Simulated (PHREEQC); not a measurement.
Part of a PHREEQC output (Pitzer model, pitzer.dat) (species under 1e-09 mol/kgw left out):

```
Initial solution 1.

-----------------------------Solution composition------------------------------

	Elements           Molality       Moles

	Br                4.100e+00   4.100e+00
	C(4)              1.740e-03   1.740e-03  Equilibrium with CO2(g)
	Cl                1.100e+00   1.100e+00
	K                 2.700e+00   2.700e+00
	Na                2.500e+00   2.500e+00

----------------------------Description of solution----------------------------

                                       pH  =   3.923      Charge balance
                                       pe  =   4.000
    Specific Conductance (µS/cm,  25°C)  = 254632
                        Density (g/cm³)  =   1.31135
                               Volume (L)  =   1.16652
                        Activity of water  =   0.811
                 Ionic strength (mol/kgw)  =   5.200e+00
                       Mass of water (kg)  =   1.000e+00
                 Total alkalinity (eq/kg)  =   4.437e-16
                       Total CO2 (mol/kg)  =   1.740e-03
                       Temperature (°C)  =  25.00
                  Electrical balance (eq)  =  -1.491e-12
 Percent error, 100*(Cat-|An|)/(Cat+|An|)  =  -0.00
                               Iterations  =  19
                         Gamma iterations  =   5
                      Osmotic coefficient  =   1.11918
                         Density of water  =   0.99704
                                  Total H  = 1.110125e+02
                                  Total O  = 5.550973e+01

----------------------------Distribution of species----------------------------

                                                    MacInnes  MacInnes
                                MacInnes       Log       Log       Log    mole V
   Species          Molality    Activity  Molality  Activity     Gamma  cm³/mol

   H+              3.314e-05   1.194e-04    -4.480    -3.923     0.557      0.00
   H2O             5.551e+01   8.108e-01     1.744    -0.091     0.000     18.07
Br            4.100e+00
   Br-             4.100e+00   2.805e+00     0.613     0.448    -0.165     26.11
C(4)          1.740e-03
   CO2             1.707e-03   3.401e-03    -2.768    -2.468     0.299     34.43
   HCO3-           3.314e-05   1.052e-05    -4.480    -4.978    -0.498     35.47
Cl            1.100e+00
   Cl-             1.100e+00   6.560e-01     0.041    -0.183    -0.225     19.97
K             2.700e+00
   K+              2.700e+00   1.850e+00     0.431     0.267    -0.164     11.78
Na            2.500e+00
   Na+             2.500e+00   2.869e+00     0.398     0.458     0.060      1.07

------------------------------Saturation indices-------------------------------

  Phase               SI** log IAP   log K(298 K,   1 atm)

  CO2(g)           -1.00     -2.47   -1.47  CO2	 Pressure   0.1 atm, phi 0.999
  H2O(g)           -1.59     -0.09    1.50  H2O
  Halite           -1.31      0.27    1.58  NaCl
  Kalicinite       -5.11    -15.05   -9.94  KHCO3
  Nahcolite        -4.12    -14.86  -10.74  NaHCO3
  Natron          -10.56    -11.39   -0.82  Na2CO3:10H2O
  Sylvite          -0.82      0.08    0.90  KCl
  Trona           -14.14    -25.52  -11.38  Na3H(CO3)2:2H2O

**For a gas, SI = log10(fugacity). Fugacity = pressure * phi / 1 atm.
  For ideal gases, phi = 1.
```

### Question
What share of the C does its main species hold, and what mean charge does dissolved C carry?

### Answer
CO2 holds 98 % of the C; over all its species the charge per C is -0.02.

No solid was allowed to form. In brines, pH and single-ion activities rest on the MacInnes convention. Rows of some solids may be left out of the saturation table. The pe isn't typed and stays at its default of 4, so the indices of metals, sulfur and redox gases mean little.
